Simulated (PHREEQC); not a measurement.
## Alkaline etch or developer: an equilibrium model

A solution holds 0.011 mol/kgw CsOH and 0.22 mol/kgw Na2CO3, at 20 °C. Closed to the air; pH follows from the charge balance.

Computed with PHREEQC (ion-association model, wateq4f.dat).

Q: Give the saturation index SI = log(IAP/K) of Natron (Na2CO3:10H2O), Nahcolite (NaHCO3), before anything precipitates. Which could form?

A: Natron -1.42; Nahcolite -3.33. All of them are undersaturated. (pH 12.05.)
